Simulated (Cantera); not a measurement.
Charge: 1 mol CHF3, 2.3 mol F2, 0.18 mol H2, at 1398 K and 1.00 bar.

Method: chemical equilibrium by Gibbs-energy minimisation in Cantera with the NASA 1993 tables (ideal gas, pure condensed phases). Candidate condensed phases: C, C6H6, C7H8, C8H18; 95 gas species. Gases not in the tables: C2F6 and larger saturated fluorocarbons. The numbers say what is thermodynamically allowed, not how fast it happens.

Base state: F 0.400, HF 0.313, CF4 0.230, F2 0.0572 (mole fractions); condensed: gas only.

Q: What changes in the equilibrium state with this change: F2 from 2.3 to 0.097 mol?

A: 
| species | before | after |
|---|---|---|
| HF | 0.313 | 0.748 |
| CF4 | 0.230 | 0.252 |
| CHF3 | <1e-9 | 1.28e-5 |
| F | 0.400 | 2.19e-7 |
| F2 | 0.0572 | <1e-9 |
| C(graphite), mol | 0 | 0.541 |

Q: What changes in the equilibrium state with this change: CHF3 replaced by CH2F2?

A: 
```tsv
species	before	after
HF	0.313	0.657
CF4	0.230	0.278
F	0.400	0.0639
F2	0.0572	0.00146
```
